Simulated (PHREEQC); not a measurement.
## Arsenic or selenium liquor: speciation

Consider water at 25 °C with 19 mmol/kgw Na2HAsO4, 0.059 mmol/kgw NaOH and 150 mmol/kgw CaCl2. Closed to the air; pH follows from the charge balance.

All values are PHREEQC results (ion-association model, wateq4f.dat), not measurements.

This is a speciation only: nothing precipitates in the calculation.

**Question.** Estimate the pH, activity of water.

**Answer.** pH 8.92; activity of water 0.991.

The solution is supersaturated, for example in Ca3(AsO4)2:4w, so a real one may precipitate; this is no full list. The database has no arsenate complexes of Ca.
